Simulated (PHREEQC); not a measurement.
Nickel, zinc or cadmium bath (model solution)

Make-up at 25 °C: 0.095 mol CdCl2 and 6.4e-05 mol Na2SO4 per kg of water. Closed to the air; pH follows from the charge balance.

Computed with PHREEQC (ion-association model, wateq4f.dat).

Task: Give the saturation index SI = log(IAP/K) of Cd(OH)2 (Cd(OH)2), CdOHCl (CdOHCl), before anything precipitates. Which could form?

Result: Cd(OH)2 -5.04; CdOHCl -1.43. All of them are undersaturated. (pH 5.39.)
